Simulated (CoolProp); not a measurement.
Vapour-liquid equilibrium of R125 (1) + CF3OCH3 (HFE-143m) (2) at 249.5 K; x and y are mole fractions of (1).

Computed with CoolProp (multi-fluid Helmholtz-energy mixture model, Lemmon 2005 and Akasaka 2012; pair parameters Bell 2016).

Q: Give the bubble pressure and the first vapour's composition at x = 0.2, 0.5, 0.65. Is there an azeotrope?

A: x = 0.2: 0.1358 MPa, y = 0.397; x = 0.5: 0.1930 MPa, y = 0.731; x = 0.65: 0.2227 MPa, y = 0.835. No azeotrope shows between x = 0.05 and 0.95.

The pair parameters rest on a limited set of measurements; away from them the model extrapolates.
